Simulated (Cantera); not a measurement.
A Cantera script and what it prints.

```python
import numpy as np
import cantera as ct

gas_names = [...]  # 151 gases of nasa_gas.yaml made of C, H, N, O, Si
cond_names = """
    C(gr) C6H6(L) C7H8(L) C8H18(L),n-octa H2O(s) H2O(L) Si(cr) Si(L) SiC(b) SiO2(Lqz) SiO2(hqz) SiO2(L)
    Si2N2O(s) Si3N4(a)
""".split()


# ... load() reads the species with a 1 bar reference pressure and builds the phases ...
atoms = {
    'SiC': {'Si': 1, 'C': 1},
    'N2O': {'N': 2, 'O': 1},
    'H2': {'H': 2},
}
top_T = {'C(gr)': 4500, 'SiC(b)': 3050, 'Si2N2O(s)': 2100, 'Si3N4(a)': 2400}  # K; cautious upper limits of use, not melting points


# ... equilibrate(T, P, feed) seeds the gas with the atoms and calls Mixture.equilibrate('TP', solver="vcs", rtol=1e-11, max_steps=5000) ...
results = []
P = 1000  # Pa
for T in [1173, 1223, 1273, 1323, 1373, 1423, 1473, 1523, 1573, 1623]:
    for m in [4.8, 8.6, 15, 27, 49, 87, 150, 280, 490, 880]:
        feed = {'SiC': 1, 'N2O': 0.68, 'H2': m}  # mol
        mix = equilibrate(T, P, feed)
        results.append((T, P, feed, dict(zip(mix.species_names, mix.species_moles))))

for T, P, feed, n in results:
    print(f"{T:7g} {feed['H2']:10.4g}  " + (" + ".join(c for c in cond_names if n.get(c, 0) > 1e-12) or "gas only"))
```

Output:

```
   1173        4.8  C(gr) + Si2N2O(s)
   1173        8.6  C(gr) + Si2N2O(s)
   1173         15  C(gr) + Si2N2O(s)
   1173         27  C(gr) + Si2N2O(s)
   1173         49  C(gr) + Si2N2O(s)
   1173         87  C(gr) + Si2N2O(s)
   1173        150  C(gr) + Si2N2O(s)
   1173        280  C(gr) + Si2N2O(s)
   1173        490  C(gr) + Si2N2O(s)
   1173        880  C(gr) + Si2N2O(s)
   1223        4.8  C(gr) + Si2N2O(s)
   1223        8.6  C(gr) + Si2N2O(s)
   1223         15  C(gr) + Si2N2O(s)
   1223         27  C(gr) + Si2N2O(s)
   1223         49  C(gr) + Si2N2O(s)
   1223         87  C(gr) + Si2N2O(s)
   1223        150  C(gr) + Si2N2O(s)
   1223        280  C(gr) + Si2N2O(s)
   1223        490  C(gr) + SiC(b) + Si2N2O(s)
   1223        880  C(gr) + SiC(b) + Si2N2O(s)
   1273        4.8  C(gr) + Si2N2O(s)
   1273        8.6  C(gr) + Si2N2O(s)
   1273         15  C(gr) + Si2N2O(s)
   1273         27  C(gr) + Si2N2O(s)
   1273         49  C(gr) + Si2N2O(s)
   1273         87  C(gr) + Si2N2O(s)
   1273        150  C(gr) + SiC(b) + Si2N2O(s)
   1273        280  C(gr) + SiC(b) + Si2N2O(s)
   1273        490  SiC(b) + Si2N2O(s)
   1273        880  SiC(b) + Si2N2O(s)
   1323        4.8  C(gr) + Si2N2O(s)
   1323        8.6  C(gr) + Si2N2O(s)
   1323         15  C(gr) + Si2N2O(s)
   1323         27  C(gr) + Si2N2O(s)
   1323         49  C(gr) + SiC(b) + Si2N2O(s)
   1323         87  C(gr) + SiC(b) + Si2N2O(s)
   1323        150  SiC(b) + Si2N2O(s)
   1323        280  SiC(b) + Si2N2O(s)
   1323        490  SiC(b) + Si2N2O(s)
   1323        880  SiC(b) + Si2N2O(s)
   1373        4.8  C(gr) + Si2N2O(s)
   1373        8.6  C(gr) + Si2N2O(s)
   1373         15  C(gr) + SiC(b) + Si2N2O(s)
   1373         27  C(gr) + SiC(b) + Si2N2O(s)
   1373         49  SiC(b) + Si2N2O(s)
   1373         87  SiC(b) + Si2N2O(s)
   1373        150  SiC(b) + Si2N2O(s)
   1373        280  SiC(b) + Si2N2O(s)
   1373        490  SiC(b) + Si2N2O(s)
   1373        880  SiC(b) + Si2N2O(s)
   1423        4.8  C(gr) + SiC(b) + Si2N2O(s)
   1423        8.6  C(gr) + SiC(b) + Si2N2O(s)
   1423         15  SiC(b) + Si2N2O(s)
   1423         27  SiC(b) + Si2N2O(s)
   1423         49  SiC(b) + Si2N2O(s)
   1423         87  SiC(b) + Si2N2O(s)
   1423        150  SiC(b) + Si2N2O(s)
   1423        280  SiC(b) + Si2N2O(s)
   1423        490  SiC(b) + Si2N2O(s)
   1423        880  SiC(b) + Si2N2O(s)
   1473        4.8  SiC(b) + Si2N2O(s)
   1473        8.6  SiC(b) + Si2N2O(s)
   1473         15  SiC(b) + Si2N2O(s)
   1473         27  SiC(b) + Si2N2O(s)
   1473         49  SiC(b) + Si2N2O(s)
   1473         87  SiC(b) + Si2N2O(s)
   1473        150  SiC(b) + Si2N2O(s)
   1473        280  SiC(b) + Si2N2O(s)
   1473        490  SiC(b) + Si2N2O(s)
   1473        880  SiC(b)
   1523        4.8  SiC(b) + Si2N2O(s)
   1523        8.6  SiC(b) + Si2N2O(s)
   1523         15  SiC(b) + Si2N2O(s)
   1523         27  SiC(b) + Si2N2O(s)
   1523         49  SiC(b) + Si2N2O(s)
   1523         87  SiC(b) + Si2N2O(s)
   1523        150  SiC(b) + Si2N2O(s)
   1523        280  SiC(b)
   1523        490  SiC(b)
   1523        880  SiC(b)
   1573        4.8  SiC(b) + Si2N2O(s)
   1573        8.6  SiC(b) + Si2N2O(s)
   1573         15  SiC(b) + Si2N2O(s)
   1573         27  SiC(b) + Si2N2O(s)
   1573         49  SiC(b) + Si2N2O(s)
   1573         87  SiC(b)
   1573        150  SiC(b)
   1573        280  SiC(b)
   1573        490  SiC(b)
   1573        880  SiC(b)
   1623        4.8  SiC(b) + Si2N2O(s)
   1623        8.6  SiC(b) + Si2N2O(s)
   1623         15  SiC(b) + Si2N2O(s)
   1623         27  SiC(b)
   1623         49  SiC(b)
   1623         87  SiC(b)
   1623        150  SiC(b)
   1623        280  SiC(b)
   1623        490  SiC(b)
   1623        880  SiC(b)
```

These are equilibrium values from Cantera (NASA tables, ideal gas, pure condensed phases), not measurements of a reactor. Mutual solubility and eutectic melting of coexisting phases are not modelled.
